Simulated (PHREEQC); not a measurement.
Predominance of Cu at 25 °C: total Cu 0.005 mol/kgw, in an inert sodium salt; pH is set by adding NaOH or an inert acid, and the ionic strength runs from 0.030 to 0.17 mol/kgw over the map. No CO2 enters from the air. The second axis is pe, inside the stability field of water, with full redox equilibrium. Only these solids could form: Tenorite, CuMetal, Cuprite.  Each point names the form that holds most of the Cu.

Computed with PHREEQC (ion-association model, wateq4f.dat).

Question: Which form predominates at each of these points? (1) pH 13, pe -10 (Eh -0.59 V); (2) pH 11, pe 5 (Eh 0.30 V); (3) pH 8, pe 2 (Eh 0.12 V); (4) pH 4, pe 7 (Eh 0.41 V).

Answer: (1) CuMetal (solid); (2) Tenorite (solid); (3) Cuprite (solid); (4) Cu+2.

Phases and species missing from the database can't appear, and slow reactions may keep a real system off this map.
